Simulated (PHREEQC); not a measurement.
Part of a PHREEQC output (ion-association model, wateq4f.dat) (species under 1e-09 mol/kgw left out):

```
Initial solution 1.

-----------------------------Solution composition------------------------------

	Elements           Molality       Moles

	Cl                2.200e-04   2.200e-04
	Mn(2)             1.100e-04   1.100e-04
	N(-3)             2.000e-01   2.000e-01
	S(6)              1.000e-01   1.000e-01
	Tma               1.400e-03   1.400e-03

----------------------------Description of solution----------------------------

                                       pH  =   5.996      Charge balance
                                       pe  =   4.000
                        Activity of water  =   0.995
                 Ionic strength (mol/kgw)  =   2.312e-01
                       Mass of water (kg)  =   1.000e+00
                 Total alkalinity (eq/kg)  =   1.400e-03
                       Temperature (°C)  =  76.00
                  Electrical balance (eq)  =   2.112e-13
 Percent error, 100*(Cat-|An|)/(Cat+|An|)  =   0.00
                               Iterations  =   7
                                  Total H  = 1.118110e+02
                                  Total O  = 5.590622e+01

----------------------------Distribution of species----------------------------

                                               Log       Log       Log    mole V
   Species          Molality    Activity  Molality  Activity     Gamma  cm³/mol

   H+              1.303e-06   1.010e-06    -5.885    -5.996    -0.111      0.00
   OH-             3.002e-07   2.013e-07    -6.523    -6.696    -0.174     (0)
   H2O             5.551e+01   9.955e-01     1.744    -0.002     0.000     18.49
Cl            2.200e-04
   Cl-             2.200e-04   1.487e-04    -3.658    -3.828    -0.170     (0)
   MnCl+           9.628e-09   6.813e-09    -8.016    -8.167    -0.150     (0)
Mn(2)         1.100e-04
   MnSO4           6.995e-05   7.377e-05    -4.155    -4.132     0.023     (0)
   Mn+2            4.003e-05   1.125e-05    -4.398    -4.949    -0.551     (0)
   MnOH+           1.402e-08   9.917e-09    -7.853    -8.004    -0.150     (0)
   MnCl+           9.628e-09   6.813e-09    -8.016    -8.167    -0.150     (0)
N(-3)         2.000e-01
   NH4+            1.642e-01   1.177e-01    -0.785    -0.929    -0.144     (0)
   NH4SO4-         3.444e-02   2.437e-02    -1.463    -1.613    -0.150     (0)
   NH3             1.409e-03   1.409e-03    -2.851    -2.851     0.000     (0)
S(6)          1.000e-01
   SO4-2           6.548e-02   1.607e-02    -1.184    -1.794    -0.610     (0)
   NH4SO4-         3.444e-02   2.437e-02    -1.463    -1.613    -0.150     (0)
   MnSO4           6.995e-05   7.377e-05    -4.155    -4.132     0.023     (0)
   HSO4-           8.291e-06   5.773e-06    -5.081    -5.239    -0.157     (0)
Tma           1.400e-03
   Tma+            1.400e-03   9.575e-04    -2.854    -3.019    -0.165     (0)

------------------------------Saturation indices-------------------------------

  Phase               SI** log IAP   log K(349 K,   1 atm)

  Birnessite      -16.57     27.03   43.60  MnO2
  H2(g)           -19.99    -23.33   -3.34  H2
  H2O(g)           -0.39     -0.00    0.38  H2O
  Hausmannite      -9.14     41.11   50.25  Mn3O4
  Manganite        -8.31     17.03   25.34  MnOOH
  MnCl2:4H2O      -17.18    -12.61    4.57  MnCl2:4H2O
  MnSO4            -7.75     -6.74    1.01  MnSO4
  NH3(g)           -3.75     -2.85    0.90  NH3
  Nsutite         -15.53     27.03   42.56  MnO2
  O2(g)           -28.57    -31.67   -3.10  O2
  Pyrochroite      -8.16      7.04   15.20  Mn(OH)2
  Pyrolusite       -7.38     27.03   34.41  MnO2

**For a gas, SI = log10(fugacity). Fugacity = pressure * phi / 1 atm.
  For ideal gases, phi = 1.
```

**Question.** What share of the S does its main species hold, and what mean charge does dissolved S carry?

**Answer.** SO4-2 holds 65 % of the S; over all its species the charge per S is -1.65.

Precipitation was switched off in this run. (CH3)4N+ isn't in the database: it is added as a free cation with an ion size of 4 Å. Away from 25 °C the constants follow the database's enthalpies or fits; those with neither stay at their 25 °C values. Rows of some solids may be left out of the saturation table. The pe isn't typed and stays at its default of 4, so the indices of metals, sulfur and redox gases mean little. Solids whose constants lack an enthalpy keep their 25 °C log K in the table.
